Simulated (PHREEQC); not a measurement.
PHREEQC input (ion-association model, wateq4f.dat):

```
SOLUTION_MASTER_SPECIES
  Tma  Tma+  0  Tma  74.145  # tetramethylammonium, taken as a free cation
SOLUTION_SPECIES
  Tma+ = Tma+
    -log_k 0
    -gamma 4.0 0
  PO4-3 + 3H+ = H3PO4  # constants of phreeqc.dat
    -log_k 21.721
    -delta_h -10.1 kJ
SOLUTION 1
  temp 25
  units mmol/kgw
  pH 7 charge
  F 15.2
  Tma 2.1
  Si 1.9
  P 13
END
```

Output (species under 1e-10 mol/kgw left out):

```
Initial solution 1.

-----------------------------Solution composition------------------------------

	Elements           Molality       Moles

	F                 1.520e-02   1.520e-02
	P                 1.300e-02   1.300e-02
	Si                1.900e-03   1.900e-03
	Tma               2.100e-03   2.100e-03

----------------------------Description of solution----------------------------

                                       pH  =   2.120      Charge balance
                                       pe  =   4.000
                        Activity of water  =   0.999
                 Ionic strength (mol/kgw)  =   1.225e-02
                       Mass of water (kg)  =   1.000e+00
                 Total alkalinity (eq/kg)  =  -2.610e-02
                       Temperature (°C)  =  25.00
                  Electrical balance (eq)  =   5.616e-16
 Percent error, 100*(Cat-|An|)/(Cat+|An|)  =   0.00
                               Iterations  =  13
                                  Total H  = 1.110579e+02
                                  Total O  = 5.555868e+01

----------------------------Distribution of species----------------------------

                                               Log       Log       Log    mole V
   Species          Molality    Activity  Molality  Activity     Gamma  cm³/mol

   H+              8.370e-03   7.589e-03    -2.077    -2.120    -0.043      0.00
   H2O             5.551e+01   9.995e-01     1.744    -0.000     0.000     18.07
F             1.520e-02
   HF              4.010e-03   4.021e-03    -2.397    -2.396     0.001     (0)
   SiF6-2          1.783e-03   1.148e-03    -2.749    -2.940    -0.191     (0)
   F-              3.965e-04   3.533e-04    -3.402    -3.452    -0.050     (0)
   H2F2            4.202e-05   4.213e-05    -4.377    -4.375     0.001     (0)
   HF2-            6.117e-06   5.451e-06    -5.213    -5.264    -0.050     (0)
P             1.300e-02
   H2PO4-          6.502e-03   5.832e-03    -2.187    -2.234    -0.047     (0)
   H3PO4           6.498e-03   6.517e-03    -2.187    -2.186     0.001     (0)
   HPO4-2          7.408e-08   4.771e-08    -7.130    -7.321    -0.191     (0)
Si            1.900e-03
   SiF6-2          1.783e-03   1.148e-03    -2.749    -2.940    -0.191     (0)
   H4SiO4          1.171e-04   1.174e-04    -3.932    -3.930     0.001     (0)
Tma           2.100e-03
   Tma+            2.100e-03   1.875e-03    -2.678    -2.727    -0.049     (0)

------------------------------Saturation indices-------------------------------

  Phase               SI** log IAP   log K(298 K,   1 atm)

  Chalcedony       -0.38     -3.93   -3.55  SiO2
  Cristobalite     -0.34     -3.93   -3.59  SiO2
  H2(g)           -12.24    -15.39   -3.15  H2
  H2O(g)           -1.51     -0.00    1.51  H2O
  O2(g)           -58.71    -61.60   -2.89  O2
  Quartz            0.05     -3.93   -3.98  SiO2
  Silicagel        -0.91     -3.93   -3.02  SiO2
  SiO2(a)          -1.22     -3.93   -2.71  SiO2

**For a gas, SI = log10(fugacity). Fugacity = pressure * phi / 1 atm.
  For ideal gases, phi = 1.
```

This is a speciation only: nothing precipitates in the calculation. Complexes and solids missing from the database can't appear. (CH3)4N+ isn't in the database: it is added as a free cation with an ion size of 4 Å. H3PO4, which wateq4f.dat lacks, is added to it with the constant of phreeqc.dat. SiF6-2 is the database's only silicon fluoride. Rows of some solids may be left out of the saturation table. The pe isn't typed and stays at its default of 4, so the indices of metals, sulfur and redox gases mean little.
